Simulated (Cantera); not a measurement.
Charge: 1 mol CHF3, 0.29 mol CH4, 12 mol H2, at 1148.15 K and 31.0 Pa.

These are equilibrium values from Cantera (NASA tables, ideal gas, pure condensed phases), not measurements of a reactor. Candidate condensed phases: C, C6H6, C7H8, C8H18; 95 gas species. Rates play no part.

Base state: H2 0.794, HF 0.206 (mole fractions); condensed: C(graphite).

What changes in the equilibrium state with this change: CHF3 replaced by c-C4F8?


```tsv
species	before	after
H2	0.794	0.517
HF	0.206	0.483
C(graphite), mol	1.29	4.29
```
The feed counts by its element totals alone.

What changes in the equilibrium state with this change: temperature from 1148.15 K to 2850 K?


```csv
species,before,after
H,3.64e-6,0.838
HF,0.206,0.0958
H2,0.794,0.0230
F,<1e-9,0.0162
C,<1e-9,0.0134
C3,<1e-9,0.00931
C2,<1e-9,0.00249
C2H,<1e-9,0.000612
CF,<1e-9,0.000497
"C(graphite), mol",1.29,0
```
